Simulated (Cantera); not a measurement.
Reactions in the system Cl-H-N-Sr

Source: NASA polynomial tables (part measured, part estimated), evaluated in Cantera. Values are per mole of reaction as written; species without (g) are pure solids or liquids, kept so even where they would boil at 1 bar.

Sr + 2 NH4Cl = 2 N(g) + 4 H2(g) + SrCl2

```json
[
 {"T (K)": "423", "ΔH° (kJ)": "747.5", "ΔS° (J/K)": "704.8", "ΔG° (kJ)": "449.3", "log10 K": "-55.49"},
 {"T (K)": "473", "ΔH° (kJ)": "739.9", "ΔS° (J/K)": "688.1", "ΔG° (kJ)": "414.4", "log10 K": "-45.76"},
 {"T (K)": "523", "ΔH° (kJ)": "741.4", "ΔS° (J/K)": "691.2", "ΔG° (kJ)": "379.9", "log10 K": "-37.94"},
 {"T (K)": "573", "ΔH° (kJ)": "742.4", "ΔS° (J/K)": "693.1", "ΔG° (kJ)": "345.3", "log10 K": "-31.47"},
 {"T (K)": "623", "ΔH° (kJ)": "742.9", "ΔS° (J/K)": "693.9", "ΔG° (kJ)": "310.6", "log10 K": "-26.04"},
 {"T (K)": "673", "ΔH° (kJ)": "742.9", "ΔS° (J/K)": "693.9", "ΔG° (kJ)": "275.9", "log10 K": "-21.41"},
 {"T (K)": "723", "ΔH° (kJ)": "742.4", "ΔS° (J/K)": "693.2", "ΔG° (kJ)": "241.2", "log10 K": "-17.43"},
 {"T (K)": "773", "ΔH° (kJ)": "741.5", "ΔS° (J/K)": "692.0", "ΔG° (kJ)": "206.6", "log10 K": "-13.96"}
]
```
